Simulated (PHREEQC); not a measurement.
PHREEQC input (ion-association model, wateq4f.dat):

```
SOLUTION 1
  temp 30
  units mmol/kgw
  pH 7 charge
  S(6) 43
  Cl 3.48
  Na 2.5
  K 0.98
END
```

Output (species under 1e-10 mol/kgw left out):

```
Initial solution 1.

-----------------------------Solution composition------------------------------

	Elements           Molality       Moles

	Cl                3.480e-03   3.480e-03
	K                 9.800e-04   9.800e-04
	Na                2.500e-03   2.500e-03
	S(6)              4.300e-02   4.300e-02

----------------------------Description of solution----------------------------

                                       pH  =   1.336      Charge balance
                                       pe  =   4.000
                        Activity of water  =   0.998
                 Ionic strength (mol/kgw)  =   7.030e-02
                       Mass of water (kg)  =   1.000e+00
                 Total alkalinity (eq/kg)  =  -8.600e-02
                       Temperature (°C)  =  30.00
                  Electrical balance (eq)  =   1.180e-16
 Percent error, 100*(Cat-|An|)/(Cat+|An|)  =   0.00
                               Iterations  =   9
                                  Total H  = 1.110984e+02
                                  Total O  = 5.567822e+01

----------------------------Distribution of species----------------------------

                                               Log       Log       Log    mole V
   Species          Molality    Activity  Molality  Activity     Gamma  cm³/mol

   H+              5.501e-02   4.613e-02    -1.260    -1.336    -0.076      0.00
   H2O             5.551e+01   9.982e-01     1.744    -0.001     0.000     18.09
Cl            3.480e-03
   Cl-             3.480e-03   2.743e-03    -2.458    -2.562    -0.103     (0)
K             9.800e-04
   K+              9.452e-04   7.449e-04    -3.024    -3.128    -0.103     (0)
   KSO4-           3.483e-05   2.814e-05    -4.458    -4.551    -0.093     (0)
Na            2.500e-03
   Na+             2.438e-03   1.955e-03    -2.613    -2.709    -0.096     (0)
   NaSO4-          6.176e-05   4.989e-05    -4.209    -4.302    -0.093     (0)
S(6)          4.300e-02
   HSO4-           3.099e-02   2.474e-02    -1.509    -1.607    -0.098     (0)
   SO4-2           1.191e-02   4.934e-03    -1.924    -2.307    -0.383     (0)
   NaSO4-          6.176e-05   4.989e-05    -4.209    -4.302    -0.093     (0)
   KSO4-           3.483e-05   2.814e-05    -4.458    -4.551    -0.093     (0)

------------------------------Saturation indices-------------------------------

  Phase               SI** log IAP   log K(303 K,   1 atm)

  H2(g)           -10.67    -13.84   -3.17  H2
  H2O(g)           -1.38     -0.00    1.38  H2O
  Halite           -6.86     -5.27    1.59  NaCl
  Mirabilite       -6.85     -7.73   -0.88  Na2SO4:10H2O
  O2(g)           -60.18    -63.11   -2.93  O2
  Thenardite       -7.54     -7.72   -0.19  Na2SO4

**For a gas, SI = log10(fugacity). Fugacity = pressure * phi / 1 atm.
  For ideal gases, phi = 1.
```

Precipitation was switched off in this run. Complexes and solids missing from the database can't appear. Rows of some solids may be left out of the saturation table. The pe isn't typed and stays at its default of 4, so the indices of metals, sulfur and redox gases mean little.
